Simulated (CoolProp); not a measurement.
The fluid at 283.17 K and 0.0802 MPa flows at 2.1 m/s in a round tube of 10 mm bore and 0.25 µm roughness, fully developed (64/Re and Nu = 3.66 if laminar; Colebrook and Gnielinski if turbulent). The same conditions are run with several fluids, on thermodynamics alone (safety and materials aside).

The numbers come from the reference Helmholtz-energy equation of state of each fluid (R124: de Vries 1995; normal hydrogen: Leachman 2009; R152A: Outcalt 1996; R1234ze(E): Thol 2016) in CoolProp.

Rank R124, normal hydrogen, R152A, R1234ze(E) by Reynolds number, highest first.

R124 (8190), R1234ze(E) (7120), R152A (4570), normal hydrogen (168)

```csv
fluid,Darcy friction factor,pressure drop (Pa/m),heat-transfer coefficient (W/(m² K)),mass flow (kg/h)
R124,0.0326,34.3,30.4,2.83
normal hydrogen,0.381,5.77,65.3,0.0408
R152A,0.0384,19.5,20.3,1.36
R1234ze(E),0.0339,29.7,29.5,2.36
```

Transport values come from each fluid's own correlations; those of R124, R152A, R1234ze(E) are estimates that may be off by 10 % or more.
